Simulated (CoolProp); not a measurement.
The fluid at 293.15 K and 0.122 MPa flows at 2 m/s in a round tube of 50 mm bore and 1.5 µm roughness, fully developed (64/Re and Nu = 3.66 if laminar; Colebrook and Gnielinski if turbulent). The same conditions are run with several fluids, on thermodynamics alone (safety and materials aside).

Computed with CoolProp (reference Helmholtz-energy equation of state of each fluid (propylene: Lemmon 2013; R22: Kamei 1995; isobutane: Bücker 2006; CHF3 (R23): Penoncello 2003; dry air: Lemmon 2000)). Blends and air are pseudo-pure fits.

**Question.** Rank propylene, R22, isobutane, CHF3 (R23), dry air by Reynolds number, highest first.

**Answer.** isobutane (40900), R22 (32600), propylene (25500), CHF3 (R23) (24100), dry air (7970)

```csv
fluid,Darcy friction factor,pressure drop (Pa/m),heat-transfer coefficient (W/(m² K)),mass flow (kg/h)
propylene,0.0245,2.10,21.8,30.3
R22,0.0231,4.08,18.0,62.4
isobutane,0.0220,2.65,30.5,42.6
CHF3 (R23),0.0248,3.51,17.0,50.0
dry air,0.0329,1.91,12.6,20.5
```

Transport values come from each fluid's own correlations; those of propylene, R22 are estimates that may be off by 10 % or more.
